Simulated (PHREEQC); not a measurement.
A solution holds 0.017 mol Fe2(SO4)3 and 0.045 mol MnCl2 per kg of water, at 20 °C. Closed to the air; pH follows from the charge balance.

Computed with PHREEQC (ion-association model, wateq4f.dat).

Each row changes one thing in this solution. Precipitation was switched off in this run.

```json
[
 {"case": "as made", "pH": "2.54", "ionic strength (mol/kgw)": "0.188", "SO4-2 (mol/kgw)": "0.0152", "HSO4- (mol/kgw)": "0.00157"},
 {"case": "MnCl2 from 0.045 to 0.09 mol/kgw", "pH": "2.50", "ionic strength (mol/kgw)": "0.304", "SO4-2 (mol/kgw)": "0.0157", "HSO4- (mol/kgw)": "0.00154"},
 {"case": "temperature from 20 to 30 °C", "pH": "2.49", "ionic strength (mol/kgw)": "0.187", "SO4-2 (mol/kgw)": "0.0147", "HSO4- (mol/kgw)": "0.00209"},
 {"case": "0.087 mol/kgw Sr(NO3)2 added", "pH": "2.43", "ionic strength (mol/kgw)": "0.446", "SO4-2 (mol/kgw)": "0.0138", "HSO4- (mol/kgw)": "0.00145"},
 {"case": "Fe2(SO4)3 replaced by (NH4)2SO4 at the same molality", "pH": "5.60", "ionic strength (mol/kgw)": "0.150", "SO4-2 (mol/kgw)": "0.00960", "HSO4- (mol/kgw)": "9.21e-7"},
 {"case": "MnCl2 left out", "pH": "2.73", "ionic strength (mol/kgw)": "0.0663", "SO4-2 (mol/kgw)": "0.0166", "HSO4- (mol/kgw)": "0.00142"}
]
```

Some of these states are supersaturated (in Hematite (slow to form), Goethite (slow to form), Celestite, for instance).
